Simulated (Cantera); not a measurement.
A Cantera script and what it prints.

```python
import numpy as np
import cantera as ct

gas_names = """
    AL ALH ALN ALO ALOH ALO2 ALO2H AL2 AL2O AL2O2 H HALO HNO HNO2 HNO3 HO2 H2 H2O H2O2 N NH NH2 NH3
    NH2OH NO NO2 NO3 N2 N2H2 N2H4 N2O O OH O2 O3
""".split()
cond_names = """
    AL(cr) AL(L) ALN(s) AL2O3(a) AL2O3(L) H2O(s) H2O(L)
""".split()


def load(file, names, dense=False):
    # The tables refer to 1 bar. Condensed volumes are neglected.
    table = {s.name: s for s in ct.Species.list_from_file(file)}
    out = []
    for n in names:
        d = dict(table[n].input_data)
        d["thermo"] = dict(d["thermo"], **{"reference-pressure": 1e5})
        if dense:
            d["equation-of-state"] = {"model": "constant-volume", "density": "1e6 g/cm^3"}
        out.append(ct.Species.from_dict(d))
    return out


gas = ct.Solution(thermo="ideal-gas", species=load("nasa_gas.yaml", gas_names))
cond = {s.name: ct.Solution(thermo="fixed-stoichiometry", species=[s], name=s.name)
        for s in load("nasa_condensed.yaml", cond_names, dense=True)}
atoms = {
    'Al2O3': {'AL': 2, 'O': 3},
    'H2': {'H': 2},
    'N2': {'N': 2},
}
top_T = {'ALN(s)': 2750}  # K; cautious upper limits of use, not melting points


def equilibrate(T, P, feed):
    n = {}
    for name, mol in feed.items():
        for a, k in atoms[name].items():
            n[a] = n.get(a, 0.0) + k * mol
    gas.TPX = T, P, n
    mass = sum(n.values()) * gas.mean_molecular_weight
    gas.equilibrate("TP")
    valid = [c for c in cond.values() if c.min_temp <= T <= top_T.get(c.name, c.max_temp)]
    mix = ct.Mixture([(gas, mass / gas.mean_molecular_weight)] + [(c, 0.0) for c in valid])
    mix.T, mix.P = T, P
    mix.equilibrate("TP", solver="vcs", rtol=1e-11, max_steps=5000)
    return mix


results = []
feed = {'Al2O3': 1, 'H2': 39, 'N2': 0.64}  # mol
for P in [10, 36, 130, 460, 1700, 6000, 22000, 77000, 280000, 1000000]:
    for T in [1098, 1148, 1198, 1248, 1298, 1348, 1398, 1448, 1498]:
        mix = equilibrate(T, P, feed)
        results.append((T, P, feed, dict(zip(mix.species_names, mix.species_moles))))

for T, P, feed, n in results:
    print(f"{T:7g} {P:10.4g}  " + (" + ".join(c for c in cond_names if n.get(c, 0) > 1e-12) or "gas only"))
```

Output:

```
   1098         10  ALN(s) + AL2O3(a)
   1148         10  ALN(s) + AL2O3(a)
   1198         10  ALN(s) + AL2O3(a)
   1248         10  ALN(s) + AL2O3(a)
   1298         10  AL2O3(a)
   1348         10  AL2O3(a)
   1398         10  AL2O3(a)
   1448         10  AL2O3(a)
   1498         10  AL2O3(a)
   1098         36  ALN(s) + AL2O3(a)
   1148         36  ALN(s) + AL2O3(a)
   1198         36  ALN(s) + AL2O3(a)
   1248         36  ALN(s) + AL2O3(a)
   1298         36  ALN(s) + AL2O3(a)
   1348         36  AL2O3(a)
   1398         36  AL2O3(a)
   1448         36  AL2O3(a)
   1498         36  AL2O3(a)
   1098        130  ALN(s) + AL2O3(a)
   1148        130  ALN(s) + AL2O3(a)
   1198        130  ALN(s) + AL2O3(a)
   1248        130  ALN(s) + AL2O3(a)
   1298        130  ALN(s) + AL2O3(a)
   1348        130  ALN(s) + AL2O3(a)
   1398        130  AL2O3(a)
   1448        130  AL2O3(a)
   1498        130  AL2O3(a)
   1098        460  ALN(s) + AL2O3(a)
   1148        460  ALN(s) + AL2O3(a)
   1198        460  ALN(s) + AL2O3(a)
   1248        460  ALN(s) + AL2O3(a)
   1298        460  ALN(s) + AL2O3(a)
   1348        460  ALN(s) + AL2O3(a)
   1398        460  ALN(s) + AL2O3(a)
   1448        460  ALN(s) + AL2O3(a)
   1498        460  AL2O3(a)
   1098       1700  ALN(s) + AL2O3(a)
   1148       1700  ALN(s) + AL2O3(a)
   1198       1700  ALN(s) + AL2O3(a)
   1248       1700  ALN(s) + AL2O3(a)
   1298       1700  ALN(s) + AL2O3(a)
   1348       1700  ALN(s) + AL2O3(a)
   1398       1700  ALN(s) + AL2O3(a)
   1448       1700  ALN(s) + AL2O3(a)
   1498       1700  ALN(s) + AL2O3(a)
   1098       6000  ALN(s) + AL2O3(a)
   1148       6000  ALN(s) + AL2O3(a)
   1198       6000  ALN(s) + AL2O3(a)
   1248       6000  ALN(s) + AL2O3(a)
   1298       6000  ALN(s) + AL2O3(a)
   1348       6000  ALN(s) + AL2O3(a)
   1398       6000  ALN(s) + AL2O3(a)
   1448       6000  ALN(s) + AL2O3(a)
   1498       6000  ALN(s) + AL2O3(a)
   1098    2.2e+04  ALN(s) + AL2O3(a)
   1148    2.2e+04  ALN(s) + AL2O3(a)
   1198    2.2e+04  ALN(s) + AL2O3(a)
   1248    2.2e+04  ALN(s) + AL2O3(a)
   1298    2.2e+04  ALN(s) + AL2O3(a)
   1348    2.2e+04  ALN(s) + AL2O3(a)
   1398    2.2e+04  ALN(s) + AL2O3(a)
   1448    2.2e+04  ALN(s) + AL2O3(a)
   1498    2.2e+04  ALN(s) + AL2O3(a)
   1098    7.7e+04  ALN(s) + AL2O3(a)
   1148    7.7e+04  ALN(s) + AL2O3(a)
   1198    7.7e+04  ALN(s) + AL2O3(a)
   1248    7.7e+04  ALN(s) + AL2O3(a)
   1298    7.7e+04  ALN(s) + AL2O3(a)
   1348    7.7e+04  ALN(s) + AL2O3(a)
   1398    7.7e+04  ALN(s) + AL2O3(a)
   1448    7.7e+04  ALN(s) + AL2O3(a)
   1498    7.7e+04  ALN(s) + AL2O3(a)
   1098    2.8e+05  ALN(s) + AL2O3(a)
   1148    2.8e+05  ALN(s) + AL2O3(a)
   1198    2.8e+05  ALN(s) + AL2O3(a)
   1248    2.8e+05  ALN(s) + AL2O3(a)
   1298    2.8e+05  ALN(s) + AL2O3(a)
   1348    2.8e+05  ALN(s) + AL2O3(a)
   1398    2.8e+05  ALN(s) + AL2O3(a)
   1448    2.8e+05  ALN(s) + AL2O3(a)
   1498    2.8e+05  ALN(s) + AL2O3(a)
   1098      1e+06  ALN(s) + AL2O3(a)
   1148      1e+06  ALN(s) + AL2O3(a)
   1198      1e+06  ALN(s) + AL2O3(a)
   1248      1e+06  ALN(s) + AL2O3(a)
   1298      1e+06  ALN(s) + AL2O3(a)
   1348      1e+06  ALN(s) + AL2O3(a)
   1398      1e+06  ALN(s) + AL2O3(a)
   1448      1e+06  ALN(s) + AL2O3(a)
   1498      1e+06  ALN(s) + AL2O3(a)
```

These are equilibrium values from Cantera (NASA tables, ideal gas, pure condensed phases), not measurements of a reactor. Mutual solubility and eutectic melting of coexisting phases are not modelled.
